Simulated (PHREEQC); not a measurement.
Predominance of Mn at 25 °C: total Mn 0.003 mol/kgw, F 0.005, C(4) 0.00019, in an inert sodium salt; pH is set by adding NaOH or an inert acid, and the ionic strength runs from 0.13 to 0.28 mol/kgw over the map. No CO2 enters from the air. The second axis is pe, inside the stability field of water, with full redox equilibrium; C(-4) is shut off. Only these solids could form: Rhodochrosite, Pyrochroite, Pyrolusite, Manganite, Hausmannite, Bixbyite.  Each point names the form that holds most of the Mn.

Model: ion-association model, wateq4f.dat, run in PHREEQC.

**Question.** Which form predominates at each of these points? (1) pH 10, pe 1 (Eh 0.06 V); (2) pH 11, pe -7 (Eh -0.41 V); (3) pH 6, pe 13 (Eh 0.77 V); (4) pH 7, pe 3 (Eh 0.18 V); (5) pH 10, pe 8 (Eh 0.47 V).

**Answer.** (1) Hausmannite (solid); (2) Pyrochroite (solid); (3) Pyrolusite (solid); (4) Mn+2; (5) Pyrolusite (solid).

Phases and species missing from the database can't appear, and slow reactions may keep a real system off this map.
